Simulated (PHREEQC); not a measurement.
Part of a PHREEQC output (ion-association model, phreeqc.dat) (species under 1e-09 mol/kgw left out):

```
Initial solution 1.

-----------------------------Solution composition------------------------------

	Elements           Molality       Moles

	Ca                1.700e-02   1.700e-02
	Cl                4.363e-02   4.363e-02
	Fe(3)             3.200e-03   3.200e-03
	Na                2.680e-01   2.680e-01
	S(6)              1.340e-01   1.340e-01

----------------------------Description of solution----------------------------

                                       pH  =   3.588      Charge balance
                                       pe  =   4.000
    Specific Conductance (µS/cm,  25°C)  = 20833
                        Density (g/cm³)  =   1.01573
                               Volume (L)  =   1.00564
                        Activity of water  =   0.993
                 Ionic strength (mol/kgw)  =   3.659e-01
                       Mass of water (kg)  =   1.000e+00
                 Total alkalinity (eq/kg)  =  -6.431e-03
                       Temperature (°C)  =  25.00
                  Electrical balance (eq)  =   2.504e-11
 Percent error, 100*(Cat-|An|)/(Cat+|An|)  =   0.00
                               Iterations  =  10
                                  Total H  = 1.110146e+02
                                  Total O  = 5.604330e+01

----------------------------Distribution of species----------------------------

                                               Log       Log       Log    mole V
   Species          Molality    Activity  Molality  Activity     Gamma  cm³/mol

   H+              3.328e-04   2.579e-04    -3.478    -3.588    -0.111      0.00
   H2O             5.551e+01   9.927e-01     1.744    -0.003     0.000     18.07
Ca            1.700e-02
   Ca+2            8.516e-03   2.353e-03    -2.070    -2.628    -0.559    -16.98
   CaSO4           8.463e-03   9.207e-03    -2.072    -2.036     0.037      7.50
   CaHSO4+         2.136e-05   1.561e-05    -4.670    -4.807    -0.136     (0)
Cl            4.363e-02
   Cl-             4.361e-02   2.928e-02    -1.360    -1.533    -0.173     18.60
   FeCl+2          1.667e-05   4.009e-06    -4.778    -5.397    -0.619     (0)
   FeCl2+          7.488e-07   5.243e-07    -6.126    -6.280    -0.155     (0)
   FeCl3           1.411e-09   1.535e-09    -8.850    -8.814     0.037     (0)
Fe(3)         3.200e-03
   FeSO4+          1.562e-03   1.094e-03    -2.806    -2.961    -0.155     (0)
   Fe(SO4)2-       7.206e-04   5.265e-04    -3.142    -3.279    -0.136     (0)
   FeOH+2          4.685e-04   1.126e-04    -3.329    -3.948    -0.619     (0)
   Fe(OH)2+        2.022e-04   1.436e-04    -3.694    -3.843    -0.149     (0)
   Fe2(OH)2+4      5.169e-05   3.415e-07    -4.287    -6.467    -2.180     (0)
   Fe+3            4.489e-05   4.533e-06    -4.348    -5.344    -0.996     (0)
   Fe3(OH)4+5      2.610e-05   1.024e-08    -4.583    -7.990    -3.406     (0)
   FeCl+2          1.667e-05   4.009e-06    -4.778    -5.397    -0.619     (0)
   FeHSO4+2        2.650e-06   7.554e-07    -5.577    -6.122    -0.545     (0)
   FeCl2+          7.488e-07   5.243e-07    -6.126    -6.280    -0.155     (0)
   Fe(OH)3         6.543e-08   7.118e-08    -7.184    -7.148     0.037     (0)
   FeCl3           1.411e-09   1.535e-09    -8.850    -8.814     0.037     (0)
Na            2.680e-01
   Na+             2.409e-01   1.744e-01    -0.618    -0.759    -0.140     -0.75
   NaSO4-          2.709e-02   1.923e-02    -1.567    -1.716    -0.149     19.08
S(6)          1.340e-01
   SO4-2           9.466e-02   2.201e-02    -1.024    -1.657    -0.634     16.68
   NaSO4-          2.709e-02   1.923e-02    -1.567    -1.716    -0.149     19.08
   CaSO4           8.463e-03   9.207e-03    -2.072    -2.036     0.037      7.50
   FeSO4+          1.562e-03   1.094e-03    -2.806    -2.961    -0.155     (0)
   HSO4-           7.552e-04   5.518e-04    -3.122    -3.258    -0.136     40.79
   Fe(SO4)2-       7.206e-04   5.265e-04    -3.142    -3.279    -0.136     (0)
   CaHSO4+         2.136e-05   1.561e-05    -4.670    -4.807    -0.136     (0)
   FeHSO4+2        2.650e-06   7.554e-07    -5.577    -6.122    -0.545     (0)

------------------------------Saturation indices-------------------------------

  Phase               SI** log IAP   log K(298 K,   1 atm)

  Fe(OH)3(a)        0.52      5.41    4.89  Fe(OH)3
  Goethite          6.42      5.42   -1.00  FeOOH
  Gypsum            0.29     -4.29   -4.58  CaSO4:2H2O
  H2(g)           -15.23    -18.33   -3.10  H2
  H2O(g)           -1.51     -0.00    1.50  H2O
  Halite           -3.86     -2.29    1.57  NaCl
  Hematite         14.84     10.83   -4.01  Fe2O3
  O2(g)           -52.84    -55.73   -2.89  O2

**For a gas, SI = log10(fugacity). Fugacity = pressure * phi / 1 atm.
  For ideal gases, phi = 1.
```

### Question
What share of the S does its main species hold, and what mean charge does dissolved S carry?

### Answer
SO4-2 holds 71 % of the S; over all its species the charge per S is -1.61.

No solid was allowed to form. Examples of supersaturated solids here: Fe(OH)3(a), Gypsum. Others may be too. Rows of some solids may be left out of the saturation table. The pe isn't typed and stays at its default of 4, so the indices of metals, sulfur and redox gases mean little.
